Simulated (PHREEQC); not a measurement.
Part of a PHREEQC output (ion-association model, phreeqc.dat) (species under 1e-09 mol/kgw left out):

```
Initial solution 1.

-----------------------------Solution composition------------------------------

	Elements           Molality       Moles

	Br                1.400e-05   1.400e-05
	Cl                2.000e-04   2.000e-04
	Mg                1.000e-04   1.000e-04
	S(6)              5.400e-06   5.400e-06
	Zn                5.400e-06   5.400e-06

----------------------------Description of solution----------------------------

                                       pH  =   4.863      Charge balance
                                       pe  =   4.000
    Specific Conductance (µS/cm,  46°C)  = 49
                        Density (g/cm³)  =   0.98979
                               Volume (L)  =   1.01032
                        Activity of water  =   1.000
                 Ionic strength (mol/kgw)  =   3.349e-04
                       Mass of water (kg)  =   1.000e+00
                 Total alkalinity (eq/kg)  =  -1.400e-05
                       Temperature (°C)  =  46.00
                  Electrical balance (eq)  =   8.224e-18
 Percent error, 100*(Cat-|An|)/(Cat+|An|)  =   0.00
                               Iterations  =   5
                                  Total H  = 1.110124e+02
                                  Total O  = 5.550624e+01

----------------------------Distribution of species----------------------------

                                               Log       Log       Log    mole V
   Species          Molality    Activity  Molality  Activity     Gamma  cm³/mol

   H+              1.399e-05   1.370e-05    -4.854    -4.863    -0.009      0.00
   OH-             3.203e-09   3.133e-09    -8.494    -8.504    -0.010     -3.79
   H2O             5.551e+01   1.000e+00     1.744    -0.000     0.000     18.20
Br            1.400e-05
   Br-             1.400e-05   1.370e-05    -4.854    -4.863    -0.010     25.06
Cl            2.000e-04
   Cl-             2.000e-04   1.957e-04    -3.699    -3.708    -0.009     18.26
   ZnCl+           6.313e-09   6.177e-09    -8.200    -8.209    -0.009      1.91
Mg            1.000e-04
   Mg+2            9.983e-05   9.157e-05    -4.001    -4.038    -0.037    -22.67
   MgSO4           1.700e-07   1.701e-07    -6.769    -6.769     0.000      6.45
S(6)          5.400e-06
   SO4-2           5.213e-06   4.780e-06    -5.283    -5.321    -0.038     15.93
   MgSO4           1.700e-07   1.701e-07    -6.769    -6.769     0.000      6.45
   HSO4-           1.066e-08   1.043e-08    -7.972    -7.982    -0.009     41.16
   ZnSO4           6.434e-09   6.435e-09    -8.191    -8.191     0.000     19.13
Zn            5.400e-06
   Zn+2            5.385e-06   4.938e-06    -5.269    -5.306    -0.038    -26.72
   ZnSO4           6.434e-09   6.435e-09    -8.191    -8.191     0.000     19.13
   ZnCl+           6.313e-09   6.177e-09    -8.200    -8.209    -0.009      1.91
   ZnOH+           1.789e-09   1.750e-09    -8.747    -8.757    -0.009     (0)

------------------------------Saturation indices-------------------------------

  Phase               SI** log IAP   log K(319 K,   1 atm)

  H2(g)           -17.83    -20.96   -3.13  H2
  H2O(g)           -1.00     -0.00    1.00  H2O
  O2(g)           -41.11    -44.13   -3.01  O2
  Zn(OH)2(e)       -7.08      4.42   11.50  Zn(OH)2

**For a gas, SI = log10(fugacity). Fugacity = pressure * phi / 1 atm.
  For ideal gases, phi = 1.
```

Problem. What share of the S does its main species hold, and what mean charge does dissolved S carry?

Solution. SO4-2 holds 97 % of the S; over all its species the charge per S is -1.93.

Precipitation was switched off in this run. At this temperature some constants are extrapolated from 25 °C, and those without enthalpy data are left unchanged. Rows of some solids may be left out of the saturation table. The pe isn't typed and stays at its default of 4, so the indices of metals, sulfur and redox gases mean little. Solids whose constants lack an enthalpy keep their 25 °C log K in the table.
